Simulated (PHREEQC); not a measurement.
Ultrapure water in contact with air or piping: an equilibrium model

A made-up water analysis in mg/L, 13 °C, pH 6.86, pe 1.5:

| constituent | mg/L |
|---|---|
| Na | 0.158 |
| K | 0.0445 |
| Ca | 0.127 |
| Mg | 0.0829 |
| Cl | 0.0678 |
| S(6) as SO4 | 0.433 |
| Alkalinity as HCO3 | 0.617 |
| N(-3) as NH4 | 0.000181 |
| Si as SiO2 | 0.0286 |
| Ba | 0.00123 |
| Mn(2) | 0.0261 |

Na is adjusted to close the charge balance.
Valence states are taken as typed.

Computed with PHREEQC (ion-association model, wateq4f.dat).

Each row changes one thing in this solution. Precipitation was switched off in this run.

```csv
case,HCO3- (mol/kgw),CO2 (mol/kgw),CO3-2 (mol/kgw),MgSO4 (mol/kgw),CaSO4 (mol/kgw),MnHCO3+ (mol/kgw),SI of Quartz (SiO2),SI of Barite (BaSO4)
as made,1.02e-5,3.82e-6,2.67e-9,2.47e-9,2.40e-9,4.21e-10,-2.16,-3.23
pH from 6.86 to 7.16 at the same alkalinity,1.01e-5,1.90e-6,___,2.47e-9,2.40e-9,4.16e-10,-2.16,-3.23
all concentrations times 3 at the same typed pH,3.04e-5,1.13e-5,8.05e-9,2.14e-8,___,3.67e-9,-1.68,-2.30
Ba from 0.00123 to 0.000615 mg/L,1.02e-5,3.82e-6,2.67e-9,2.47e-9,2.40e-9,4.21e-10,-2.16,-3.54
temperature from 13 to 25 °C at the same typed pH,1.02e-5,3.14e-6,___,3.41e-9,2.69e-9,4.18e-10,___,-3.45
```

### Question
Fill in the missing entries.

### Answer

- pH from 6.86 to 7.16 at the same alkalinity, CO3-2 (mol/kgw): 5.27e-9
- all concentrations times 3 at the same typed pH, CaSO4 (mol/kgw): 2.08e-8
- temperature from 13 to 25 °C at the same typed pH, CO3-2 (mol/kgw): 3.52e-9
- temperature from 13 to 25 °C at the same typed pH, SI of Quartz (SiO2): -2.34

Constants without temperature data keep their 25 °C values here.
